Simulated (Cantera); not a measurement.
# Si3N4 + C + H2 (sublimation and decomposition of ceramics)

Feed: 1 mol Si3N4, 0.017 mol C, 7.6 mol H2.

These are equilibrium values from Cantera (NASA tables, ideal gas, pure condensed phases), not measurements of a reactor. Candidate condensed phases: C, C6H6, C7H8, C8H18, Si, SiC, Si3N4; 105 gas species. Mutual solubility and eutectic melting of coexisting phases are not modelled. The numbers say what is thermodynamically allowed, not how fast it happens.

Stable condensed phases:

```
T in K \ P in Pa
               1       4      16      63     250    1000    4000   16000   63000  250000 1000000
   2900        A       A       A       A       A       A       A       A       B       B       B
   2750        A       A       A       A       A       A       A       B       B       B       B
   2600        A       A       A       A       A       A       A       B       B       B       B
   2450        A       A       A       A       A       A       B       B       B       B       B
   2300        A       A       A       A       A       B       B       B       B       B       B
   2150        A       A       A       A       B       B       C       C       C       C       D
   2000        A       A       A       B       C       C       C       C       C       D       D
   1850        A       B       C       C       C       C       C       D       D       D       D
   1700        C       C       C       C       C       D       D       D       D       E       E
   1550        C       C       C       D       D       D       D       E       E       E       E
   1400        C       D       D       D       D       E       E       E       E       E       E
```

A: gas only; B: Si; C: Si + SiC; D: Si + SiC + Si3N4; E: SiC + Si3N4.
